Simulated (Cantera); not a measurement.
A Cantera script and its output.

```python
import numpy as np
import cantera as ct

gas = ct.Solution("gri30.yaml")
gas.TPX = 375, 13332, {'C2H4': 1, 'O2': 2.31, 'N2': 8.68}
flame = ct.FreeFlame(gas, width=0.16)
flame.set_refine_criteria(ratio=3, slope=0.08, curve=0.16)
flame.transport_model = "mixture-averaged"
flame.solve(loglevel=0, auto=True)
z, T = flame.grid, flame.T
thick = (T[-1] - T[0]) / np.gradient(T, z).max()
show = ['C2H4', 'O2', 'H2O2', 'CH4', 'CH2CO', 'NO']
print(f"laminar burning velocity  {flame.velocity[0] * 100:.3f} cm/s")
print(f"burnt temperature         {T[-1]:.1f} K")
print(f"thermal thickness         {thick * 1e3:.4f} mm")
print(f"grid points               {len(z)}")
z0 = z[flame.heat_release_rate.argmax()]
print(f"{'z/mm':>9s}{'T/K':>9s}{'u/(m/s)':>9s}" + "".join(f"{s:>11s}" for s in show))
rows = []
for k in (-3, -2, -1.5, -1, -0.5, -0.25, 0, 0.25, 0.5, 1, 2, 4, 8):
    zz = z0 + k * thick
    rows.append([k * thick, np.interp(zz, z, T), np.interp(zz, z, flame.velocity),
                 *(np.interp(zz, z, flame.X[gas.species_index(s)]) for s in show)])
    print(f"{rows[-1][0] * 1e3:9.3f}{rows[-1][1]:9.1f}{rows[-1][2]:9.3f}" + "".join(f"{x:11.3e}" for x in rows[-1][3:]))
```

Output:

```
laminar burning velocity  147.560 cm/s
burnt temperature         2316.3 K
thermal thickness         1.6081 mm
grid points               173
     z/mm      T/K  u/(m/s)       C2H4         O2       H2O2        CH4      CH2CO         NO
   -4.824    375.0    1.476  8.339e-02  1.926e-01  5.413e-10  6.619e-09  3.516e-11  1.634e-12
   -3.216    375.1    1.477  8.332e-02  1.925e-01  1.562e-08  1.660e-07  1.961e-09  4.413e-11
   -2.412    375.7    1.482  8.318e-02  1.921e-01  1.722e-07  1.628e-06  4.154e-08  4.973e-10
   -1.608    389.1    1.543  8.254e-02  1.903e-01  3.451e-06  3.129e-05  2.642e-06  1.244e-08
   -0.804    733.8    2.982  6.917e-02  1.635e-01  3.197e-05  7.738e-04  4.499e-04  6.958e-07
   -0.402   1199.8    4.999  4.341e-02  1.196e-01  3.464e-05  1.256e-03  2.381e-03  2.723e-06
    0.000   1621.2    6.912  1.511e-02  7.305e-02  4.048e-06  9.188e-04  2.910e-03  7.624e-06
    0.402   1884.5    8.128  2.401e-03  4.041e-02  3.770e-07  3.418e-04  1.081e-03  1.672e-05
    0.804   1995.9    8.626  1.831e-04  2.277e-02  7.352e-08  7.374e-05  1.948e-04  2.764e-05
    1.608   2038.7    8.781  3.624e-07  1.086e-02  2.487e-08  1.400e-06  2.117e-06  4.167e-05
    3.216   2054.6    8.806  3.498e-12  7.245e-03  2.244e-08  3.940e-10  2.938e-10  4.888e-05
    6.433   2065.8    8.838  6.697e-18  6.511e-03  2.104e-08  9.069e-15  6.388e-15  5.234e-05
   12.865   2081.2    8.892  2.964e-23  6.155e-03  1.966e-08  1.756e-16  6.555e-19  5.779e-05
```

Computed with Cantera and GRI-Mech 3.0 (53 species, 325 reactions). GRI-Mech 3.0 was tuned for natural gas; its chemistry of ethylene as a main component is partial and can be far from experiment. Burning velocities carry a grid error of a few per cent, more on coarse grids.
